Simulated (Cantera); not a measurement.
What does this Cantera script print?

```python
import numpy as np
import cantera as ct

gas = ct.Solution("gri30.yaml")
gas.TPX = 1875, 1900000, {'CH4': 1, 'CO2': 0.38}
reactor = ct.IdealGasConstPressureReactor(gas, energy="off", clone=False)
net = ct.ReactorNet([reactor])
net.rtol, net.atol = 1e-08, 1e-18
show = ['CH4', 'CO2', 'C2H2', 'OH', 'C2H', 'CH2O', 'H2O2']
times = np.geomspace(0.0002, 50, 15)

steps = ct.SolutionArray(gas, extra=["t"])
rows = []
print(f"{'t/s':>10s}{'T/K':>9s}{'P/Pa':>11s}" + "".join(f"{s:>11s}" for s in show))
for t in times:
    while net.time < t:
        t_next = net.step()
        steps.append(gas.state, t=t_next)
    rows.append([np.interp(t, steps.t, y) for y in (steps.T, steps.P, *steps(*show).X.T)])
    print(f"{t:10.3e}{rows[-1][0]:9.1f}{rows[-1][1]:11.4g}" + "".join(f"{x:11.3e}" for x in rows[-1][2:]))
rate = np.gradient(steps.T, steps.t)
print("integrator steps:", len(steps.t))
if steps.T.max() > steps.T[0] + 200:
    print(f"time of steepest temperature rise: {steps.t[rate.argmax()]:.4e} s")
gas.TPX = 1875, 1900000, {'CH4': 1, 'CO2': 0.38}
gas.equilibrate("TP")
print(f"equilibrium (TP): T = {gas.T:.1f} K  " + "  ".join(f"{s} {gas[s].X[0]:.3e}" for s in show))
```

Output:

```
       t/s      T/K       P/Pa        CH4        CO2       C2H2         OH        C2H       CH2O       H2O2
 2.000e-04   1875.0    1.9e+06  2.740e-01  1.673e-01  1.130e-01  9.878e-07  2.972e-07  8.103e-06  9.521e-13
 4.860e-04   1875.0    1.9e+06  1.615e-01  9.839e-02  1.457e-01  1.710e-06  3.861e-07  5.107e-06  2.726e-12
 1.181e-03   1875.0    1.9e+06  9.426e-02  3.419e-02  1.601e-01  2.407e-06  4.416e-07  3.589e-06  5.293e-12
 2.869e-03   1875.0    1.9e+06  7.553e-02  1.403e-02  1.524e-01  2.255e-06  4.201e-07  2.730e-06  4.628e-12
 6.971e-03   1875.0    1.9e+06  7.513e-02  1.059e-02  1.307e-01  1.578e-06  3.474e-07  2.101e-06  2.266e-12
 1.694e-02   1875.0    1.9e+06  7.437e-02  6.269e-03  1.051e-01  8.318e-07  2.682e-07  1.602e-06  6.299e-13
 4.116e-02   1875.0    1.9e+06  7.237e-02  2.216e-03  8.497e-02  2.718e-07  2.100e-07  1.350e-06  6.730e-14
 1.000e-01   1875.0    1.9e+06  7.098e-02  2.622e-04  7.609e-02  3.118e-08  1.855e-07  1.277e-06  8.856e-16
 2.430e-01   1875.0    1.9e+06  7.077e-02  5.640e-06  7.495e-02  6.743e-10  1.824e-07  1.269e-06  4.142e-19
 5.904e-01   1875.0    1.9e+06  7.077e-02  3.824e-06  7.495e-02  4.591e-10  1.824e-07  1.269e-06  1.921e-19
 1.435e+00   1875.0    1.9e+06  7.077e-02  3.824e-06  7.495e-02  4.591e-10  1.824e-07  1.269e-06  1.921e-19
 3.486e+00   1875.0    1.9e+06  7.077e-02  3.824e-06  7.495e-02  4.591e-10  1.824e-07  1.269e-06  1.921e-19
 8.469e+00   1875.0    1.9e+06  7.077e-02  3.824e-06  7.495e-02  4.591e-10  1.824e-07  1.269e-06  1.921e-19
 2.058e+01   1875.0    1.9e+06  7.077e-02  3.824e-06  7.495e-02  4.591e-10  1.824e-07  1.269e-06  1.921e-19
 5.000e+01   1875.0    1.9e+06  7.077e-02  3.824e-06  7.495e-02  4.591e-10  1.824e-07  1.269e-06  1.921e-19
integrator steps: 1673
equilibrium (TP): T = 1875.0 K  CH4 7.077e-02  CO2 3.883e-06  C2H2 7.495e-02  OH 4.663e-10  C2H 1.824e-07  CH2O 1.269e-06  H2O2 1.981e-19
```

Detailed kinetics in Cantera: GRI-Mech 3.0 (53 species, 325 reactions). GRI-Mech 3.0 stops at C3 and has no aromatics, soot or wall deposition, so with more carbon than oxygen in the feed, carbon stays in small species such as C2H2 where larger ones or solid carbon would form. The pressure lies above the range GRI-Mech 3.0 was tuned for (to about 10 atm).
